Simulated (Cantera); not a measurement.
Source: NASA polynomial tables (part measured, part estimated), evaluated in Cantera. Values are per mole of reaction as written; species without (g) are pure solids or liquids, kept so even where they would boil at 1 bar.

2 HCl(g) + TiCl2 = H2(g) + TiCl4

| T (K) | ΔH° (kJ) | ΔS° (J/K) | ΔG° (kJ) | log10 K |
|---|---|---|---|---|
| 300 | … | … | … | … |
| 350 | -101.7 | -70.8 | -77.0 | 11.49 |
| 375 | -100.6 | -67.7 | -75.2 | 10.48 |
| 400 | … | … | … | … |
| 425 | -98.4 | -62.2 | -72.0 | 8.85 |
| 450 | -97.4 | -59.8 | -70.5 | 8.18 |
| 475 | … | … | … | … |
| 500 | -95.3 | -55.4 | -67.6 | 7.06 |
| 525 | … | … | … | … |

Task: Fill in the missing entries.

Result: 
- 300, ΔH° (kJ): -104.0
- 300, ΔS° (J/K): -77.8
- 300, ΔG° (kJ): -80.7
- 300, log10 K: 14.04
- 400, ΔH° (kJ): -99.5
- 400, ΔS° (J/K): -64.9
- 400, ΔG° (kJ): -73.6
- 400, log10 K: 9.61
- 475, ΔH° (kJ): -96.3
- 475, ΔS° (J/K): -57.5
- 475, ΔG° (kJ): -69.0
- 475, log10 K: 7.59
- 525, ΔH° (kJ): -94.2
- 525, ΔS° (J/K): -53.4
- 525, ΔG° (kJ): -66.2
- 525, log10 K: 6.59
